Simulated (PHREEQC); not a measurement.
**Brine**

A solution holds 4.3 mol/kgw MgCl2, 2.6 mol/kgw SrCl2 and 3.4 mol/kgw LiCl, at 20 °C. Closed to the air; pH follows from the charge balance.

Computed with PHREEQC (Pitzer model, pitzer.dat).

Task: Give the saturation index SI = log(IAP/K) of Bischofite (MgCl2:6H2O), MgCl2_4H2O (MgCl2:4H2O), before anything precipitates. Which could form?

Result: Bischofite +0.60; MgCl2_4H2O +0.17. Supersaturated: Bischofite, MgCl2_4H2O.
